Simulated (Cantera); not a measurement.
Source: NASA polynomial tables (part measured, part estimated), evaluated in Cantera. Values are per mole of reaction as written; species without (g) are pure solids or liquids, kept so even where they would boil at 1 bar.

2 H2(g) + O2(g) ⇌ 2 H2O(g), with ΔH° = -483.7 kJ and ΔS° = -89.0 J/K at 300 K.

Problem. How far is the shortcut ΔG° ≈ ΔH°(300 K) − T·ΔS°(300 K) from the full temperature-dependent value at 850, 900, 950, 1000, 1050, 1100, 1150, 1200, 1250, 1300, 1350 K?

Solution. 
```csv
T (K),shortcut (kJ),full (kJ),difference (kJ),difference in log10 K
850,-408.1,-401.6,-6.5,0.40
900,-403.6,-396.1,-7.5,0.43
950,-399.2,-390.6,-8.5,0.47
1000,-394.7,-385.1,-9.6,0.50
1050,-390.3,-379.6,-10.7,0.53
1100,-385.8,-374.0,-11.8,0.56
1150,-381.4,-368.4,-12.9,0.59
1200,-376.9,-362.8,-14.1,0.61
1250,-372.5,-357.2,-15.3,0.64
1300,-368.0,-351.5,-16.5,0.66
1350,-363.6,-345.8,-17.7,0.69
```
The shortcut ignores the heat-capacity change of the reaction.
